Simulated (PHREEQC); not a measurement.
Part of a PHREEQC output (ion-association model, wateq4f.dat) (species under 1e-09 mol/kgw left out):

```
Initial solution 1.

-----------------------------Solution composition------------------------------

	Elements           Molality       Moles

	As(5)             3.000e-02   3.000e-02
	Cl                5.400e-02   5.400e-02
	F                 1.059e-02   1.059e-02
	N(-3)             5.200e-03   5.200e-03
	Si                3.100e-05   3.100e-05

----------------------------Description of solution----------------------------

                                       pH  =   1.350      Charge balance
                                       pe  =   4.000
                        Activity of water  =   0.997
                 Ionic strength (mol/kgw)  =   5.796e-02
                       Mass of water (kg)  =   1.000e+00
                 Total alkalinity (eq/kg)  =  -8.939e-02
                       Temperature (°C)  =  25.00
                  Electrical balance (eq)  =   5.557e-19
 Percent error, 100*(Cat-|An|)/(Cat+|An|)  =   0.00
                               Iterations  =  14
                                  Total H  = 1.111825e+02
                                  Total O  = 5.562622e+01

----------------------------Distribution of species----------------------------

                                               Log       Log       Log    mole V
   Species          Molality    Activity  Molality  Activity     Gamma  cm³/mol

   H+              5.273e-02   4.470e-02    -1.278    -1.350    -0.072      0.00
   H2O             5.551e+01   9.974e-01     1.744    -0.001     0.000     18.07
As(5)         3.000e-02
   H3AsO4          2.632e-02   2.667e-02    -1.580    -1.574     0.006     (0)
   H2AsO4-         3.680e-03   2.991e-03    -2.434    -2.524    -0.090     (0)
   HAsO4-2         1.061e-08   4.628e-09    -7.974    -8.335    -0.360     (0)
Cl            5.400e-02
   Cl-             5.400e-02   4.336e-02    -1.268    -1.363    -0.095     (0)
F             1.059e-02
   HF              9.707e-03   9.837e-03    -2.013    -2.007     0.006     (0)
   H2F2            2.488e-04   2.522e-04    -3.604    -3.598     0.006     (0)
   F-              1.831e-04   1.467e-04    -3.737    -3.833    -0.096     (0)
   SiF6-2          3.078e-05   1.369e-05    -4.512    -4.864    -0.352     (0)
   HF2-            6.911e-06   5.538e-06    -5.160    -5.257    -0.096     (0)
N(-3)         5.200e-03
   NH4+            5.200e-03   4.226e-03    -2.284    -2.374    -0.090     (0)
Si            3.100e-05
   SiF6-2          3.078e-05   1.369e-05    -4.512    -4.864    -0.352     (0)
   H4SiO4          2.216e-07   2.245e-07    -6.654    -6.649     0.006     (0)

------------------------------Saturation indices-------------------------------

  Phase               SI** log IAP   log K(298 K,   1 atm)

  As2O5(cr)       -11.37     -3.14    8.23  As2O5
  Chalcedony       -3.10     -6.65   -3.55  SiO2
  Cristobalite     -3.06     -6.65   -3.59  SiO2
  H2(g)           -10.70    -13.85   -3.15  H2
  H2O(g)           -1.51     -0.00    1.51  H2O
  NH3(g)          -12.04    -10.27    1.77  NH3
  O2(g)           -61.79    -64.68   -2.89  O2
  Quartz           -2.67     -6.65   -3.98  SiO2
  Silicagel        -3.63     -6.65   -3.02  SiO2
  SiO2(a)          -3.93     -6.65   -2.71  SiO2

**For a gas, SI = log10(fugacity). Fugacity = pressure * phi / 1 atm.
  For ideal gases, phi = 1.
```

What share of the As does its main species hold, and what mean charge does dissolved As carry?

H3AsO4 holds 88 % of the As; over all its species the charge per As is -0.12.

No solid was allowed to form. Complexes and solids missing from the database can't appear. SiF6-2 is the database's only silicon fluoride. Rows of some solids may be left out of the saturation table. The pe isn't typed and stays at its default of 4, so the indices of metals, sulfur and redox gases mean little.
